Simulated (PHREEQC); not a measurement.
0.13 mol of Quartz (SiO2) reacts with 1 kg of water at 10 °C by the database's rate law, with 0.34 m² per mol, salt factor 1. Oxygen is held at 0.21 atm. CO2 is held at log p = -0.5 (atm). Precipitation was switched off in this run.

Base run: PHREEQC, ion-association model, phreeqc.dat. Each further column changes one thing. The table gives dissolved Si (mol/kgw).

| time (s) | base | surface area ten times larger | temperature from 10 to 25 °C |
|---|---|---|---|
| 70000 | 9.19e-12 | 9.19e-11 | 6.29e-11 |
| 111000 | 1.46e-11 | 1.46e-10 | 9.97e-11 |
| 176000 | 2.31e-11 | 2.31e-10 | 1.58e-10 |
| 279000 | 3.66e-11 | 3.66e-10 | 2.51e-10 |
| 700000 | 9.19e-11 | 9.19e-10 | 6.29e-10 |
| 1110000 | 1.46e-10 | 1.46e-9 | 9.97e-10 |
| 1760000 | 2.31e-10 | 2.31e-9 | 1.58e-9 |
| 2790000 | 3.66e-10 | 3.66e-9 | 2.51e-9 |
| 4420000 | 5.80e-10 | 5.80e-9 | 3.97e-9 |
| 7000000 | 9.19e-10 | 9.19e-9 | 6.29e-9 |
| 1.76e7 | 2.31e-9 | 2.31e-8 | 1.58e-8 |
| 2.79e7 | 3.66e-9 | 3.66e-8 | 2.51e-8 |
| 4.42e7 | 5.80e-9 | 5.80e-8 | 3.97e-8 |
| 7.00e7 | 9.19e-9 | 9.18e-8 | 6.28e-8 |

At this temperature some constants are extrapolated from 25 °C, and those without enthalpy data are left unchanged.
